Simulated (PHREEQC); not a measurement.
# Metal-bearing waste water

A solution holds 0.2 mol/kgw CdCl2, 0.1 mol/kgw ZnCl2, 0.0016 mol/kgw H2SO4 and 0.00052 mol/kgw NaCl, at 25 °C. Closed to the air; pH follows from the charge balance.

The numbers come from PHREEQC with the ion-association model, wateq4f.dat.

### Question
Give the saturation index SI = log(IAP/K) of Goslarite (ZnSO4:7H2O), Halite (NaCl), CdOHCl (CdOHCl), before anything precipitates. Which could form?

### Answer
Goslarite -3.57; Halite -5.71; CdOHCl -3.98. All of them are undersaturated. (pH 2.62.)

A positive SI says that a solid can form, not how fast.
